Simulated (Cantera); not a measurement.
Equilibrium for thermal oxidation and active oxidation of silicon: Si + N2O + N2

A closed system holds: 1 mol Si, 1.2 mol N2O, 7 mol N2.

These are equilibrium values from Cantera (NASA tables, ideal gas, pure condensed phases), not measurements of a reactor. Candidate condensed phases: Si, SiO2, Si2N2O, Si3N4; 16 gas species. Mutual solubility and eutectic melting of coexisting phases are not modelled. The tables hold silica as quartz up to 1696 K and as liquid above; real silica turns to tridymite and cristobalite and melts near 1996 K. Rates play no part.

Stable condensed phases:

```
T in °C \ P in Pa
            0.10    0.60     3.6      22     130     770    4600   28000  170000 1000000
   1675        A       A       A       B       B       B       B       B       C       C
   1625        A       A       B       B       B       B       B       C       C       C
   1575        A       A       B       B       B       B       B       C       C       C
   1525        A       B       B       B       B       B       B       C       C       C
   1475        A       B       B       B       B       B       C       C       C       C
   1425        B       B       B       B       B       B       C       C       C       C
   1375        B       B       B       B       B       C       C       C       C       C
   1325        B       B       B       B       B       C       C       C       C       C
   1275        B       B       B       B       C       C       C       C       C       C
   1225        B       B       B       B       C       C       C       C       C       C
   1175        B       B       B       C       C       C       C       C       C       C
   1125        B       B       B       C       C       C       C       C       C       C
   1075        B       B       C       C       C       C       C       C       C       C
```

A: gas only; B: SiO2; C: SiO2 + Si2N2O.
